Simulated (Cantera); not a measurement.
An adiabatic, constant-pressure homogeneous reactor starts with 9.93 % CH4, 1.29 % H2, 18.7 % O2, 70.1 % N2, equivalence ratio 1.1, at 1500 K and 1.50 bar.

Computed with Cantera and GRI-Mech 3.0 (53 species, 325 reactions).

One state of this run: T (K) = 2785; x CH4 = <1e-12; x H2 = 0.0254; x O2 = 0.0117; x N2O = 4.93e-7; x CH2O = 7.55e-10; x H2O2 = 2.63e-7. x: mole fraction; the columns are a selection and need not sum to one.

Which value of t (s) does it belong to?
(A) 5.00e-6
(B) 0.000164
(C) 2.86e-5
(D) 0.0128

D, 0.0128
